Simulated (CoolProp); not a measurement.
A simple Rankine cycle with diethyl ether: condensing at 316.15 K, boiler at 2.51 MPa, turbine inlet 547 K, turbine efficiency 0.6, pump efficiency 0.6, no recuperator. Each further row changes one setting.

Values from CoolProp's reference Helmholtz-energy equation of state, Thol 2014.

```json
[
 {"case": "as stated", "thermal efficiency (%)": "11.1", "net work (kJ/kg)": "87.5", "heat in (kJ/kg)": "791", "turbine exit temperature (K)": "(withheld)", "volume ratio over the turbine": "19.2"},
 {"case": "condensing temperature 308.15 K", "thermal efficiency (%)": "11.8", "net work (kJ/kg)": "95.9", "heat in (kJ/kg)": "(withheld)", "turbine exit temperature (K)": "488.6", "volume ratio over the turbine": "(withheld)"},
 {"case": "boiler pressure 1.76 MPa", "thermal efficiency (%)": "(withheld)", "net work (kJ/kg)": "80.4", "heat in (kJ/kg)": "803", "turbine exit temperature (K)": "501.5", "volume ratio over the turbine": "13.0"},
 {"case": "turbine efficiency 0.5", "thermal efficiency (%)": "9.1", "net work (kJ/kg)": "72.0", "heat in (kJ/kg)": "791", "turbine exit temperature (K)": "(withheld)", "volume ratio over the turbine": "(withheld)"}
]
```

**Question.** What belongs in the gaps?

**Answer.** 
- as stated, turbine exit temperature (K): 492.7
- condensing temperature 308.15 K, heat in (kJ/kg): 810
- condensing temperature 308.15 K, volume ratio over the turbine: 25.1
- boiler pressure 1.76 MPa, thermal efficiency (%): 10.0
- turbine efficiency 0.5, turbine exit temperature (K): 499.6
- turbine efficiency 0.5, volume ratio over the turbine: 19.5
